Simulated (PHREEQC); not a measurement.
PHREEQC input (ion-association model, phreeqc.dat):

```
SOLUTION 1
  temp 64
  units mol/kgw
  pH 7 charge
  F 0.21156
  N(-3) 0.00078
  Si 3.7e-05
END
```

Output (species under 1e-12 mol/kgw left out):

```
Initial solution 1.

-----------------------------Solution composition------------------------------

	Elements           Molality       Moles

	F                 2.116e-01   2.116e-01
	N(-3)             7.800e-04   7.800e-04
	Si                3.700e-05   3.700e-05

----------------------------Description of solution----------------------------

                                       pH  =   1.983      Charge balance
                                       pe  =   4.000
    Specific Conductance (µS/cm,  64°C)  = 8325
                        Density (g/cm³)  =   0.98258
                               Volume (L)  =   1.02205
                        Activity of water  =   0.996
                 Ionic strength (mol/kgw)  =   1.239e-02
                       Mass of water (kg)  =   1.000e+00
                 Total alkalinity (eq/kg)  =  -2.108e-01
                       Temperature (°C)  =  64.00
                  Electrical balance (eq)  =   1.667e-18
 Percent error, 100*(Cat-|An|)/(Cat+|An|)  =   0.00
                               Iterations  =  18
                                  Total H  = 1.112262e+02
                                  Total O  = 5.550622e+01

----------------------------Distribution of species----------------------------

                                               Log       Log       Log    mole V
   Species          Molality    Activity  Molality  Activity     Gamma  cm³/mol

   H+              1.157e-02   1.041e-02    -1.937    -1.983    -0.046      0.00
   OH-             1.294e-11   1.142e-11   -10.888   -10.942    -0.054     -3.93
   H2O             5.551e+01   9.963e-01     1.744    -0.002     0.000     18.36
F             2.116e-01
   HF              1.934e-01   1.940e-01    -0.714    -0.712     0.001     13.64
   F-              6.634e-03   5.855e-03    -2.178    -2.232    -0.054     -1.83
   HF2-            5.642e-03   4.993e-03    -2.249    -2.302    -0.053     22.68
   SiF6-2          3.700e-05   2.299e-05    -4.432    -4.638    -0.207     43.19
N(-3)         7.800e-04
   NH4+            7.800e-04   6.855e-04    -3.108    -3.164    -0.056     18.28
   NH3             4.222e-10   4.234e-10    -9.374    -9.373     0.001     24.75
Si            3.700e-05
   SiF6-2          3.700e-05   2.299e-05    -4.432    -4.638    -0.207     43.19

------------------------------Saturation indices-------------------------------

  Phase               SI** log IAP   log K(337 K,   1 atm)

  Chalcedony       -8.97    -12.12   -3.15  SiO2
  H2(g)           -12.13    -15.26   -3.14  H2
  H2O(g)           -0.63     -0.00    0.63  H2O
  NH3(g)          -10.47     -9.37    1.09  NH3
  O2(g)           -47.65    -50.72   -3.08  O2
  Quartz           -8.65    -12.12   -3.47  SiO2
  SiO2(a)          -9.69    -12.12   -2.43  SiO2

**For a gas, SI = log10(fugacity). Fugacity = pressure * phi / 1 atm.
  For ideal gases, phi = 1.
```

Precipitation was switched off in this run. Away from 25 °C the constants follow the database's enthalpies or fits; those with neither stay at their 25 °C values. SiF6-2 is the database's only silicon fluoride. Rows of some solids may be left out of the saturation table. The pe isn't typed and stays at its default of 4, so the indices of metals, sulfur and redox gases mean little. The printed conductance leaves out ions that have no diffusion coefficient in the database. Solids whose constants lack an enthalpy keep their 25 °C log K in the table.
